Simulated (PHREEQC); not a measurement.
PHREEQC input (ion-association model, phreeqc.dat):

```
SOLUTION 1
  temp 20
  units mmol/kgw
  pH 7 charge
  P 9.4
  K 9.4
  Si 0.00055
END
```

Output (species under 1e-08 mol/kgw left out):

```
Initial solution 1.

-----------------------------Solution composition------------------------------

	Elements           Molality       Moles

	K                 9.400e-03   9.400e-03
	P                 9.400e-03   9.400e-03
	Si                5.500e-07   5.500e-07

----------------------------Description of solution----------------------------

                                       pH  =   4.735      Charge balance
                                       pe  =   4.000
    Specific Conductance (µS/cm,  20°C)  = 829
                        Density (g/cm³)  =   0.99908
                               Volume (L)  =   1.00220
                        Activity of water  =   1.000
                 Ionic strength (mol/kgw)  =   9.461e-03
                       Mass of water (kg)  =   1.000e+00
                 Total alkalinity (eq/kg)  =  -1.535e-12
                       Temperature (°C)  =  20.00
                  Electrical balance (eq)  =   4.279e-12
 Percent error, 100*(Cat-|An|)/(Cat+|An|)  =   0.00
                               Iterations  =   9
                                  Total H  = 1.110312e+02
                                  Total O  = 5.554382e+01

----------------------------Distribution of species----------------------------

                                               Log       Log       Log    mole V
   Species          Molality    Activity  Molality  Activity     Gamma  cm³/mol

   H+              2.008e-05   1.839e-05    -4.697    -4.735    -0.038      0.00
   H2O             5.551e+01   9.997e-01     1.744    -0.000     0.000     18.05
K             9.400e-03
   K+              9.399e-03   8.492e-03    -2.027    -2.071    -0.044      8.89
   KHPO4-          5.073e-07   4.606e-07    -6.295    -6.337    -0.042     38.56
P             9.400e-03
   H2PO4-          9.337e-03   8.477e-03    -2.030    -2.072    -0.042     33.39
   HPO4-2          4.112e-05   2.782e-05    -4.386    -4.556    -0.170      7.09
   H3PO4           2.155e-05   2.160e-05    -4.667    -4.666     0.001     47.12
   KHPO4-          5.073e-07   4.606e-07    -6.295    -6.337    -0.042     38.56
Si            5.500e-07
   H4SiO4          5.500e-07   5.512e-07    -6.260    -6.259     0.001     52.53

------------------------------Saturation indices-------------------------------

  Phase               SI** log IAP   log K(293 K,   1 atm)

  Chalcedony       -2.65     -6.26   -3.61  SiO2
  H2(g)           -17.51    -20.60   -3.09  H2
  H2O(g)           -1.63     -0.00    1.63  H2O
  O2(g)           -49.97    -52.82   -2.85  O2
  Quartz           -2.20     -6.26   -4.06  SiO2
  SiO2(a)          -3.50     -6.26   -2.75  SiO2

**For a gas, SI = log10(fugacity). Fugacity = pressure * phi / 1 atm.
  For ideal gases, phi = 1.
```

Precipitation was switched off in this run. Rows of some solids may be left out of the saturation table. The pe isn't typed and stays at its default of 4, so the indices of metals, sulfur and redox gases mean little.
